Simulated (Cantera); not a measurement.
Charge: 1 mol SF₆, 0.49 mol H₂O, 0.44 mol O₂, at 1173 K.

Cantera equilibrium calculation (NASA polynomials, part measured and part estimated; ideal gas, pure solids and liquids). Candidate condensed phases: H₂O, H₂SO₄, S; 43 gas species. The tables' values for SOF₂, SF₅ are old estimates; treat these amounts as uncertain. The numbers say what is thermodynamically allowed, not how fast it happens.

**Question.** At 0.390 Torr, list the 4 most abundant gas species with their mole fractions, and the condensed phases.

**Answer.** HF 0.351, SF₆ 0.226, F 0.175, SO₂F₂ 0.130. Condensed: gas only.
